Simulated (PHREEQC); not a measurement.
# Acid mine or pickling water: speciation

Synthetic water in mmol/kgw, 80 °C, pH 2.66, pe 9.3:

```
constituent                mmol/kgw
-------------------------  --------
Na                             2.45
K                            0.0808
Ca                             1.39
Mg                            0.154
Cl                            0.517
S(6)                           4.81
O(0) (counted as O atoms)    0.0871
Mn(2)                       0.00261
B                            0.0013
Li                          0.00666
Cu(2)                         0.114
Ba                            0.013
```

Valence states are taken as typed.

All values are PHREEQC results (ion-association model, phreeqc.dat), not measurements.

No solid was allowed to form.

Question: Estimate the ionic strength.

Answer: ionic strength 0.0116 mol/kgw.

Question: In which forms is Na present?

Answer: Na+ 99 %, NaSO4- 1.1 % of the Na.

The solution is supersaturated, for example in Barite, so a real one may precipitate; this is no full list. Away from 25 °C the constants follow the database's enthalpies or fits; those with neither stay at their 25 °C values.
